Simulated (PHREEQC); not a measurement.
Part of a PHREEQC output (ion-association model, wateq4f.dat) (species under 1e-09 mol/kgw left out):

```
Initial solution 1.

-----------------------------Solution composition------------------------------

	Elements           Molality       Moles

	C(4)              1.440e-02   1.440e-02
	Cl                9.900e-05   9.900e-05
	K                 6.000e-04   6.000e-04
	Na                1.450e-02   1.450e-02

----------------------------Description of solution----------------------------

                                       pH  =   8.777      Charge balance
                                       pe  =   4.000
                        Activity of water  =   0.999
                 Ionic strength (mol/kgw)  =   1.547e-02
                       Mass of water (kg)  =   1.000e+00
                 Total alkalinity (eq/kg)  =   1.500e-02
                       Total CO2 (mol/kg)  =   1.440e-02
                       Temperature (°C)  =  25.00
                  Electrical balance (eq)  =   1.173e-14
 Percent error, 100*(Cat-|An|)/(Cat+|An|)  =   0.00
                               Iterations  =   7
                                  Total H  = 1.110262e+02
                                  Total O  = 5.554938e+01

----------------------------Distribution of species----------------------------

                                               Log       Log       Log    mole V
   Species          Molality    Activity  Molality  Activity     Gamma  cm³/mol

   OH-             6.809e-06   5.992e-06    -5.167    -5.222    -0.056     (0)
   H+              1.858e-09   1.670e-09    -8.731    -8.777    -0.046      0.00
   H2O             5.551e+01   9.995e-01     1.744    -0.000     0.000     18.07
C(4)          1.440e-02
   HCO3-           1.363e-02   1.209e-02    -1.865    -1.917    -0.052     (0)
   CO3-2           5.482e-04   3.396e-04    -3.261    -3.469    -0.208     (0)
   NaCO3-          9.029e-05   8.011e-05    -4.044    -4.096    -0.052     (0)
   NaHCO3          8.583e-05   8.614e-05    -4.066    -4.065     0.002     (0)
   CO2             4.526e-05   4.542e-05    -4.344    -4.343     0.002     (0)
Cl            9.900e-05
   Cl-             9.900e-05   8.717e-05    -4.004    -4.060    -0.055     (0)
K             6.000e-04
   K+              6.000e-04   5.283e-04    -3.222    -3.277    -0.055     (0)
Na            1.450e-02
   Na+             1.432e-02   1.267e-02    -1.844    -1.897    -0.053     (0)
   NaCO3-          9.029e-05   8.011e-05    -4.044    -4.096    -0.052     (0)
   NaHCO3          8.583e-05   8.614e-05    -4.066    -4.065     0.002     (0)

------------------------------Saturation indices-------------------------------

  Phase               SI** log IAP   log K(298 K,   1 atm)

  CO2(g)           -2.87     -4.34   -1.47  CO2
  H2(g)           -25.55    -28.70   -3.15  H2
  H2O(g)           -1.51     -0.00    1.51  H2O
  Halite           -7.54     -5.96    1.58  NaCl
  Nahcolite        -3.27     -3.81   -0.55  NaHCO3
  Natron           -5.95     -7.27   -1.31  Na2CO3:10H2O
  O2(g)           -32.08    -34.97   -2.89  O2
  Thermonatrite    -7.39     -7.26    0.12  Na2CO3:H2O
  Trona           -10.28    -11.08   -0.80  NaHCO3:Na2CO3:2H2O

**For a gas, SI = log10(fugacity). Fugacity = pressure * phi / 1 atm.
  For ideal gases, phi = 1.
```

What share of the C does its main species hold, and what mean charge does dissolved C carry?

HCO3- holds 95 % of the C; over all its species the charge per C is -1.03.

This is a speciation only: nothing precipitates in the calculation. Rows of some solids may be left out of the saturation table. The pe isn't typed and stays at its default of 4, so the indices of metals, sulfur and redox gases mean little.
